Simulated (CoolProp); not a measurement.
A single-stage vapour-compression cycle with CF3OCH3 (HFE-143m): evaporating at 318.15 K (dew point), condensing at 348.15 K (bubble point), superheat 0 K, subcooling 2 K, compressor efficiency 0.85, no pressure losses. Each further row changes one setting.

Computed with CoolProp (reference Helmholtz-energy equation of state, Akasaka 2012).

```json
[
 {"case": "as stated", "cooling COP": "6.90", "pressure ratio": "2.01", "discharge temperature (K)": "350.9", "refrigerating effect (kJ/kg)": "112", "volumetric capacity (kJ/m³)": "5420"},
 {"case": "evaporating temperature 323.15 K", "cooling COP": "8.66", "pressure ratio": "1.78", "discharge temperature (K)": "350.6", "refrigerating effect (kJ/kg)": "115", "volumetric capacity (kJ/m³)": "6350"},
 {"case": "condensing temperature 343.15 K", "cooling COP": "8.73", "pressure ratio": "1.81", "discharge temperature (K)": "345.4", "refrigerating effect (kJ/kg)": "121", "volumetric capacity (kJ/m³)": "5850"},
 {"case": "subcooling 7 K", "cooling COP": "7.45", "pressure ratio": "2.01", "discharge temperature (K)": "350.9", "refrigerating effect (kJ/kg)": "121", "volumetric capacity (kJ/m³)": "5860"},
 {"case": "superheat 10 K", "cooling COP": "7.06", "pressure ratio": "2.01", "discharge temperature (K)": "[?]", "refrigerating effect (kJ/kg)": "125", "volumetric capacity (kJ/m³)": "[?]"},
 {"case": "compressor efficiency 0.75", "cooling COP": "[?]", "pressure ratio": "2.01", "discharge temperature (K)": "352.3", "refrigerating effect (kJ/kg)": "112", "volumetric capacity (kJ/m³)": "5420"}
]
```

**Question.** Complete the blanks.

**Answer.** 
- superheat 10 K, discharge temperature (K): 359.9
- superheat 10 K, volumetric capacity (kJ/m³): 5610
- compressor efficiency 0.75, cooling COP: 6.09
